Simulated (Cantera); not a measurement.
Cantera run:

```python
import numpy as np
import cantera as ct

gas_names = """
    O3 N NO NO2 N2
""".split()
cond_names = """
    VN(s) V2O4(I) V2O4(II) V2O4(L) V2O3(s) V2O3(L) VO(s) VO(L)
""".split()


# ... load() reads the species with a 1 bar reference pressure and builds the phases ...
species = {s.name: s for s in load("nasa_gas.yaml", gas_names) + load("nasa_condensed.yaml", cond_names)}
# Each term lists the table entries of one substance; the one whose range holds T is used.
reactions = {
    '6 VN + 4 O3(g) = 6 N(g) + 3 V2O4':
        [(-6, ['VN(s)']), (-4, ['O3']), (6, ['N']), (3, ['V2O4(I)', 'V2O4(II)', 'V2O4(L)'])],
    'NO(g) + V2O3 = 2 VO + NO2(g)':
        [(-1, ['NO']), (-1, ['V2O3(s)', 'V2O3(L)']), (2, ['VO(s)', 'VO(L)']), (1, ['NO2'])],
    'N2(g) + VO = VN + NO(g)':
        [(-1, ['N2']), (-1, ['VO(s)', 'VO(L)']), (1, ['VN(s)']), (1, ['NO'])],
}


def pick(names, T):
    return next(species[n] for n in names if species[n].thermo.min_temp <= T <= species[n].thermo.max_temp)


results = []
for label, terms in reactions.items():
    print(label)
    print("     T/K   dH/kJ  dS/(J/K)   dG/kJ   log10 K")
    for T in [698, 723, 748, 773, 798, 823]:
        used = [(nu, pick(names, T)) for nu, names in terms]
        dH = sum(nu * s.thermo.h(T) for nu, s in used) / 1e6
        dS = sum(nu * s.thermo.s(T) for nu, s in used) / 1e3
        dG = dH - T * dS / 1e3
        logK = -dG * 1e6 / (ct.gas_constant * T * np.log(10))
        results.append((label, T, dH, dS, dG, logK, [s.name for _, s in used]))
        print(f"{T:8g} {dH:8.1f} {dS:8.1f} {dG:8.1f} {logK:8.2f}")
```

Output:

```
6 VN + 4 O3(g) = 6 N(g) + 3 V2O4
     T/K   dH/kJ  dS/(J/K)   dG/kJ   log10 K
     698   -648.5    204.3   -791.1    59.20
     723   -646.7    206.8   -796.2    57.52
     748   -644.9    209.3   -801.4    55.96
     773   -643.1    211.6   -806.7    54.51
     798   -641.4    213.7   -812.0    53.15
     823   -639.7    215.8   -817.4    51.88
NO(g) + V2O3 = 2 VO + NO2(g)
     T/K   dH/kJ  dS/(J/K)   dG/kJ   log10 K
     698    295.6      3.7    293.0   -21.93
     723    295.5      3.6    292.9   -21.16
     748    295.5      3.6    292.8   -20.45
     773    295.4      3.5    292.7   -19.78
     798    295.4      3.5    292.6   -19.16
     823    295.4      3.4    292.6   -18.57
N2(g) + VO = VN + NO(g)
     T/K   dH/kJ  dS/(J/K)   dG/kJ   log10 K
     698    303.9     13.0    294.9   -22.07
     723    303.8     12.8    294.5   -21.28
     748    303.7     12.7    294.2   -20.55
     773    303.6     12.5    293.9   -19.86
     798    303.5     12.4    293.6   -19.22
     823    303.4     12.2    293.3   -18.61
```

Source: NASA polynomial tables (part measured, part estimated), evaluated in Cantera. VN, VO: taken at fixed stoichiometry. Condensed species are held in their standard states even where they would react or evaporate.
